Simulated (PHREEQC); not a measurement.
Part of a PHREEQC output (ion-association model, wateq4f.dat) (species under 1e-09 mol/kgw left out):

```
Initial solution 1.

-----------------------------Solution composition------------------------------

	Elements           Molality       Moles

	B                 3.320e-03   3.320e-03
	Na                1.720e-03   1.720e-03
	S(6)              6.000e-05   6.000e-05

----------------------------Description of solution----------------------------

                                       pH  =   9.179      Charge balance
                                       pe  =   4.000
                        Activity of water  =   1.000
                 Ionic strength (mol/kgw)  =   1.779e-03
                       Mass of water (kg)  =   1.000e+00
                 Total alkalinity (eq/kg)  =   1.600e-03
                       Temperature (°C)  =  25.00
                  Electrical balance (eq)  =  -1.010e-17
 Percent error, 100*(Cat-|An|)/(Cat+|An|)  =  -0.00
                               Iterations  =   7
                                  Total H  = 1.110208e+02
                                  Total O  = 5.551643e+01

----------------------------Distribution of species----------------------------

                                               Log       Log       Log    mole V
   Species          Molality    Activity  Molality  Activity     Gamma  cm³/mol

   OH-             1.586e-05   1.513e-05    -4.800    -4.820    -0.021     (0)
   H2O             5.551e+01   9.999e-01     1.744    -0.000     0.000     18.07
B             3.320e-03
   H3BO3           1.736e-03   1.737e-03    -2.760    -2.760     0.000     (0)
   H2BO3-          1.584e-03   1.510e-03    -2.800    -2.821    -0.021     (0)
Na            1.720e-03
   Na+             1.720e-03   1.641e-03    -2.765    -2.785    -0.020     (0)
   NaSO4-          4.263e-07   4.071e-07    -6.370    -6.390    -0.020     (0)
S(6)          6.000e-05
   SO4-2           5.957e-05   4.949e-05    -4.225    -4.305    -0.081     (0)
   NaSO4-          4.263e-07   4.071e-07    -6.370    -6.390    -0.020     (0)

------------------------------Saturation indices-------------------------------

  Phase               SI** log IAP   log K(298 K,   1 atm)

  H2(g)           -26.36    -29.51   -3.15  H2
  H2O(g)           -1.51     -0.00    1.51  H2O
  Mirabilite       -8.76     -9.88   -1.11  Na2SO4:10H2O
  O2(g)           -30.47    -33.36   -2.89  O2
  Thenardite       -9.70     -9.88   -0.18  Na2SO4

**For a gas, SI = log10(fugacity). Fugacity = pressure * phi / 1 atm.
  For ideal gases, phi = 1.
```

Problem. What share of the B does its main species hold, and what mean charge does dissolved B carry?

Solution. H3BO3 holds 52 % of the B; over all its species the charge per B is -0.48.

Precipitation was switched off in this run. Rows of some solids may be left out of the saturation table. The pe isn't typed and stays at its default of 4, so the indices of metals, sulfur and redox gases mean little.
